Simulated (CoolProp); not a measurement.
A single-stage vapour-compression cycle with the fluid: evaporating at 279.15 K (dew point), condensing at 316.15 K (bubble point), superheat 5 K, subcooling 8 K, compressor efficiency 0.75, no pressure losses. The same conditions are run with several fluids, on thermodynamics alone (safety and materials aside).

Values from CoolProp's reference Helmholtz-energy equation of state of each fluid (isobutene: Lemmon 2005; n-perfluorohexane: Gao 2022; sulfur dioxide: Gao 2016; CF3OCH3 (HFE-143m): Akasaka 2012; R1336mzz(Z): McLinden 2020; R142b: Lemmon 2006).

| fluid | cooling COP | pressure ratio | discharge temperature (K) | refrigerating effect (kJ/kg) | volumetric capacity (kJ/m³) |
|---|---|---|---|---|---|
| isobutene | 5.15 | ___ | 328.4 | 319 | 1310 |
| n-perfluorohexane | 4.86 | 5.14 | 316.1 | 71.7 | 123 |
| sulfur dioxide | 5.05 | 3.49 | 391.1 | 338 | 1890 |
| CF3OCH3 (HFE-143m) | ___ | 2.98 | 328.1 | 156 | 2310 |
| R1336mzz(Z) | 5.16 | 4.32 | 320.6 | 146 | ___ |
| R142b | 5.15 | 3.15 | 332.0 | 181 | 1470 |

Problem. Complete the blanks.

Solution. 
- isobutene, pressure ratio: 3.10
- CF3OCH3 (HFE-143m), cooling COP: 4.98
- R1336mzz(Z), volumetric capacity (kJ/m³): 340

The compression ends wet for: n-perfluorohexane.
